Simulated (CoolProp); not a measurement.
A single-stage vapour-compression cycle with the fluid: evaporating at 258.15 K (dew point), condensing at 287.15 K (bubble point), superheat 8 K, subcooling 0 K, compressor efficiency 0.85, no pressure losses. The same conditions are run with several fluids, on thermodynamics alone (safety and materials aside).

Values from CoolProp's reference Helmholtz-energy equation of state of each fluid (chlorine: Thol 2021; R407C: Lemmon 2003; hydrogen sulfide: Lemmon 2006; R1123: Akasaka 2020; CHF3 (R23): Penoncello 2003; R115: Lemmon 2016). Blends and air are pseudo-pure fits.

Q: Rank chlorine, R407C, hydrogen sulfide, R1123, CHF3 (R23), R115 by cooling COP, highest first.

A: chlorine (6.63), hydrogen sulfide (6.48), R115 (6.35), R1123 (6.20), R407C (5.29), CHF3 (R23) (5.13)

| fluid | pressure ratio | discharge temperature (K) | refrigerating effect (kJ/kg) | volumetric capacity (kJ/m³) |
|---|---|---|---|---|
| chlorine | 2.61 | 348.7 | 252 | 1830 |
| R407C | 3.32 | 318.4 | 188 | 2070 |
| hydrogen sulfide | 2.36 | 339.0 | 435 | 4680 |
| R1123 | 2.35 | 306.5 | 152 | 4360 |
| CHF3 (R23) | 2.21 | 315.0 | 123 | 8100 |
| R115 | 2.51 | 293.3 | 91.5 | 1840 |
